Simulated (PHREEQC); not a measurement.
A solution holds 1.8 mmol/kgw HF, 1.4 mmol/kgw NH4HF2 and 0.04 mmol/kgw H2SiF6, at 20 °C. Closed to the air; pH follows from the charge balance.

Computed with PHREEQC (ion-association model, wateq4f.dat).

Q: Give the saturation index SI = log(IAP/K) of SiO2(a) (SiO2), Quartz (SiO2), Chalcedony (SiO2), before anything precipitates. Which could form?

A: SiO2(a) -3.69; Quartz -2.39; Chalcedony -2.83. All of them are undersaturated. (pH 3.08.)

SiF6-2 is the database's only silicon fluoride.

A positive SI says that a solid can form, not how fast.
